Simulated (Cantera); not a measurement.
Input: 1 mol CH2F2, 1 mol CH4, 6.1 mol H2, at 0.0133 bar.

These are equilibrium values from Cantera (NASA tables, ideal gas, pure condensed phases), not measurements of a reactor. Candidate condensed phases: C, C6H6, C7H8, C8H18; 95 gas species. Kinetics and transport are ignored. All values below are at 2675 K.

Base state: H2 0.504, H 0.318, HF 0.166, C2H2 (acetylene) 0.0108, C2H 0.000693, C3 0.000472, F 0.000335, C 0.000118 (mole fractions); condensed: C(graphite).

What changes in the equilibrium state with this change: CH2F2 replaced by CHF3?


```
species              before     after
-----------------  --------  --------
H2                    0.504     0.440
H                     0.318     0.297
HF                    0.166     0.252
C2H2 (acetylene)     0.0108   0.00947
CF                  1.80e-5   2.93e-5
F                  0.000335  0.000544
C2H2 (vinylidene)   1.47e-5   1.28e-5
C4H2                9.70e-5   8.47e-5
C2H                0.000693  0.000648
C(graphite), mol       1.70      1.74
```
